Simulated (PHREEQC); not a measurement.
PHREEQC input (ion-association model, wateq4f.dat):

```
SOLUTION 1
  temp 25
  units mol/kgw
  pH 7 charge
  Na 0.027
  Cl 0.017
END
```

Output:

```
Initial solution 1.

-----------------------------Solution composition------------------------------

	Elements           Molality       Moles

	Cl                1.700e-02   1.700e-02
	Na                2.700e-02   2.700e-02

----------------------------Description of solution----------------------------

                                       pH  =  11.929      Charge balance
                                       pe  =   4.000
                        Activity of water  =   0.999
                 Ionic strength (mol/kgw)  =   2.700e-02
                       Mass of water (kg)  =   1.000e+00
                 Total alkalinity (eq/kg)  =   1.000e-02
                       Temperature (°C)  =  25.00
                  Electrical balance (eq)  =  -2.826e-11
 Percent error, 100*(Cat-|An|)/(Cat+|An|)  =  -0.00
                               Iterations  =   6
                                  Total H  = 1.110224e+02
                                  Total O  = 5.551622e+01

----------------------------Distribution of species----------------------------

                                               Log       Log       Log    mole V
   Species          Molality    Activity  Molality  Activity     Gamma  cm³/mol

   OH-             1.000e-02   8.502e-03    -2.000    -2.070    -0.070     (0)
   H+              1.340e-12   1.176e-12   -11.873   -11.929    -0.056      0.00
   H2O             5.551e+01   9.991e-01     1.744    -0.000     0.000     18.07
Cl            1.700e-02
   Cl-             1.700e-02   1.447e-02    -1.770    -1.840    -0.070     (0)
H(0)          1.947e-35
   H2              9.737e-36   9.798e-36   -35.012   -35.009     0.003     (0)
Na            2.700e-02
   Na+             2.700e-02   2.315e-02    -1.569    -1.636    -0.067     (0)
O(0)          8.616e-23
   O2              4.308e-23   4.335e-23   -22.366   -22.363     0.003     (0)

------------------------------Saturation indices-------------------------------

  Phase               SI** log IAP   log K(298 K,   1 atm)

  H2(g)           -31.86    -35.01   -3.15  H2
  H2O(g)           -1.51     -0.00    1.51  H2O
  Halite           -5.06     -3.48    1.58  NaCl
  O2(g)           -19.47    -22.36   -2.89  O2

**For a gas, SI = log10(fugacity). Fugacity = pressure * phi / 1 atm.
  For ideal gases, phi = 1.
```

This is a speciation only: nothing precipitates in the calculation. Rows of some solids may be left out of the saturation table. The pe isn't typed and stays at its default of 4, so the indices of metals, sulfur and redox gases mean little.
